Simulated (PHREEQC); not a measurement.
PHREEQC input (ion-association model, wateq4f.dat):

```
SOLUTION 1
  temp 25
  units mg/kgw
  pH 2.2
  pe 10.6
  Na 898
  K 49.1
  Ca 58.3
  Mg 527
  Cl 356
  S(6) 4500 as SO4
  Mn(2) 4.59
  Li 0.143
END
```

Output (species under 1e-12 mol/kgw left out):

```
Initial solution 1.

-----------------------------Solution composition------------------------------

	Elements           Molality       Moles

	Ca                1.455e-03   1.455e-03
	Cl                1.004e-02   1.004e-02
	K                 1.256e-03   1.256e-03
	Li                2.061e-05   2.061e-05
	Mg                2.168e-02   2.168e-02
	Mn(2)             8.355e-05   8.355e-05
	Na                3.906e-02   3.906e-02
	S(6)              4.684e-02   4.684e-02

----------------------------Description of solution----------------------------

                                       pH  =   2.200
                                       pe  =  10.600
                        Activity of water  =   0.998
                 Ionic strength (mol/kgw)  =   1.111e-01
                       Mass of water (kg)  =   1.000e+00
                 Total alkalinity (eq/kg)  =  -1.535e-02
                       Temperature (°C)  =  25.00
                  Electrical balance (eq)  =  -1.608e-03
 Percent error, 100*(Cat-|An|)/(Cat+|An|)  =  -1.12
                               Iterations  =   6
                                  Total H  = 1.110278e+02
                                  Total O  = 5.569359e+01

----------------------------Distribution of species----------------------------

                                               Log       Log       Log    mole V
   Species          Molality    Activity  Molality  Activity     Gamma  cm³/mol

   H+              7.685e-03   6.310e-03    -2.114    -2.200    -0.086      0.00
   OH-             2.101e-12   1.583e-12   -11.677   -11.800    -0.123     (0)
   H2O             5.551e+01   9.980e-01     1.744    -0.001     0.000     18.07
Ca            1.455e-03
   Ca+2            8.354e-04   3.168e-04    -3.078    -3.499    -0.421     (0)
   CaSO4           5.903e-04   6.056e-04    -3.229    -3.218     0.011     (0)
   CaHSO4+         2.887e-05   2.239e-05    -4.539    -4.650    -0.111     (0)
Cl            1.004e-02
   Cl-             1.004e-02   7.595e-03    -1.998    -2.119    -0.121     (0)
   MnCl+           7.790e-07   6.049e-07    -6.108    -6.218    -0.110     (0)
   MnCl2           1.955e-09   2.005e-09    -8.709    -8.698     0.011     (0)
   MnCl3-          5.402e-12   4.195e-12   -11.267   -11.377    -0.110     (0)
K             1.256e-03
   K+              1.179e-03   8.917e-04    -2.929    -3.050    -0.121     (0)
   KSO4-           7.678e-05   6.004e-05    -4.115    -4.222    -0.107     (0)
Li            2.061e-05
   Li+             1.977e-05   1.561e-05    -4.704    -4.807    -0.103     (0)
   LiSO4-          8.407e-07   6.528e-07    -6.075    -6.185    -0.110     (0)
Mg            2.168e-02
   Mg+2            1.161e-02   4.598e-03    -1.935    -2.337    -0.402     (0)
   MgSO4           1.007e-02   1.033e-02    -1.997    -1.986     0.011     (0)
   MgOH+           3.319e-12   2.641e-12   -11.479   -11.578    -0.099     (0)
Mn(2)         8.355e-05
   Mn+2            5.030e-05   1.955e-05    -4.298    -4.709    -0.410     (0)
   MnSO4           3.247e-05   3.331e-05    -4.489    -4.477     0.011     (0)
   MnCl+           7.790e-07   6.049e-07    -6.108    -6.218    -0.110     (0)
   MnCl2           1.955e-09   2.005e-09    -8.709    -8.698     0.011     (0)
   MnCl3-          5.402e-12   4.195e-12   -11.267   -11.377    -0.110     (0)
Na            3.906e-02
   Na+             3.728e-02   2.895e-02    -1.428    -1.538    -0.110     (0)
   NaSO4-          1.778e-03   1.390e-03    -2.750    -2.857    -0.107     (0)
S(6)          4.684e-02
   SO4-2           2.663e-02   9.582e-03    -1.575    -2.019    -0.444     (0)
   MgSO4           1.007e-02   1.033e-02    -1.997    -1.986     0.011     (0)
   HSO4-           7.640e-03   5.878e-03    -2.117    -2.231    -0.114     (0)
   NaSO4-          1.778e-03   1.390e-03    -2.750    -2.857    -0.107     (0)
   CaSO4           5.903e-04   6.056e-04    -3.229    -3.218     0.011     (0)
   KSO4-           7.678e-05   6.004e-05    -4.115    -4.222    -0.107     (0)
   MnSO4           3.247e-05   3.331e-05    -4.489    -4.477     0.011     (0)
   CaHSO4+         2.887e-05   2.239e-05    -4.539    -4.650    -0.111     (0)
   LiSO4-          8.407e-07   6.528e-07    -6.075    -6.185    -0.110     (0)

------------------------------Saturation indices-------------------------------

  Phase               SI** log IAP   log K(298 K,   1 atm)

  Birnessite      -18.31     25.29   43.60  MnO2
  Brucite         -14.78      2.06   16.84  Mg(OH)2
  Epsomite         -2.22     -4.36   -2.14  MgSO4:7H2O
  Gypsum           -0.94     -5.52   -4.58  CaSO4:2H2O
  H2(g)           -25.60    -28.75   -3.15  H2
  H2O(g)           -1.51     -0.00    1.51  H2O
  Halite           -5.24     -3.66    1.58  NaCl
  Hausmannite     -36.36     24.67   61.03  Mn3O4
  Manganite       -12.85     12.49   25.34  MnOOH
  Mirabilite       -3.99     -5.10   -1.11  Na2SO4:10H2O
  MnCl2:4H2O      -11.66     -8.95    2.71  MnCl2:4H2O
  MnSO4            -9.40     -6.73    2.67  MnSO4
  Nsutite         -17.27     25.29   42.56  MnO2
  O2(g)           -31.99    -34.88   -2.89  O2
  Portlandite     -21.90      0.90   22.80  Ca(OH)2
  Pyrochroite     -15.51     -0.31   15.20  Mn(OH)2
  Pyrolusite      -16.09     25.29   41.38  MnO2
  Thenardite       -4.92     -5.10   -0.18  Na2SO4

**For a gas, SI = log10(fugacity). Fugacity = pressure * phi / 1 atm.
  For ideal gases, phi = 1.
```

This is a speciation only: nothing precipitates in the calculation. Rows of some solids may be left out of the saturation table.
